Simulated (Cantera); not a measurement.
# Ignition delay

Mixture: C2H4 : O2 : N2 = 1 : 2.31 : 8.68 (molar parts), equivalence ratio 1.3, at 1.00 bar, adiabatic and at constant pressure. Ignition delay is the time to a rise of 400 K.

Computed with Cantera and GRI-Mech 3.0 (53 species, 325 reactions). GRI-Mech 3.0 was tuned for natural gas; its chemistry of ethylene as a main component is partial and can be far from experiment.

```json
[
 {"T0 (K)": "1075", "delay (ms)": "19.6"},
 {"T0 (K)": "1175", "delay (ms)": "0.903"},
 {"T0 (K)": "1275", "delay (ms)": "0.135"},
 {"T0 (K)": "1375", "delay (ms)": "0.0574"},
 {"T0 (K)": "1475", "delay (ms)": "0.0334"},
 {"T0 (K)": "1575", "delay (ms)": "0.0223"},
 {"T0 (K)": "1675", "delay (ms)": "0.0160"},
 {"T0 (K)": "1775", "delay (ms)": "0.0120"}
]
```

- apparent activation energy between 1575 and 1775 K: 71 kJ/mol
